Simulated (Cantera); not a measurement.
Feed: 1 mol Ti, 12 mol N2, 260 mol H2, held at 1598 K and 0.140 bar.

Equilibrium computed with Cantera from the NASA thermochemical tables; the gas is ideal and each condensed phase is pure. Candidate condensed phases: Ti, TiN; 10 gas species. TiN: taken at fixed stoichiometry. The numbers say what is thermodynamically allowed, not how fast it happens.

Base state: H2 0.958, N2 0.0424, H 0.000139 (mole fractions); condensed: TiN(s).

Problem. What changes in the equilibrium state with this change: pressure from 0.140 bar to 0.00170 bar?

Solution. 
```json
[
 {"species": "H2", "before": "0.958", "after": "0.956"},
 {"species": "N2", "before": "0.0424", "after": "0.0423"},
 {"species": "H", "before": "0.000139", "after": "0.00126"},
 {"species": "TiN(s), mol", "before": "1.00", "after": "1.00"}
]
```

Problem. What changes in the equilibrium state with this change: Ti replaced by TiCl4?

Solution. 
```tsv
species	before	after
H2	0.958	0.943
N2	0.0424	0.0420
HCl	0	0.0146
H	0.000139	0.000138
TiN(s), mol	1.00	1.000
```
Further candidate phases: NH4Cl, TiCl2, TiCl3, TiCl4.

Problem. What changes in the equilibrium state with this change: pressure from 0.140 bar to 0.00110 bar?

Solution. 
| species | before | after |
|---|---|---|
| H2 | 0.958 | 0.956 |
| N2 | 0.0424 | 0.0423 |
| H | 0.000139 | 0.00157 |
| TiN(s), mol | 1.00 | 1.00 |
